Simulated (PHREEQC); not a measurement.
Solution (25 °C): 0.00062 mol PbCl2 per kg of water. Closed to the air; pH follows from the charge balance.

The numbers come from PHREEQC with the ion-association model, wateq4f.dat.

| quantity | before | after |
|---|---|---|
| pH | 5.50 | 5.43 |
| PbCl+ (mol/kgw) | 2.38e-5 | 5.02e-5 |
| PbOH+ (mol/kgw) | 3.21e-6 | 3.85e-6 |
| Pb2OH+3 (mol/kgw) | 5.15e-8 | 9.47e-8 |
| SI of Pb(OH)2 (Pb(OH)2) | -0.45 | -0.45 |
| SI of Cotunnite (PbCl2) | -4.41 | -3.92 |

Task: Name the change that produced these shifts.
A) temperature from 25 to 45 °C
B) diluted 5-fold with water
C) PbCl2 from 0.00062 to 0.00093 mol/kgw
D) 6.2e-05 mol/kgw TMAH added

Result: C, PbCl2 from 0.00062 to 0.00093 mol/kgw

Precipitation was switched off in this run.
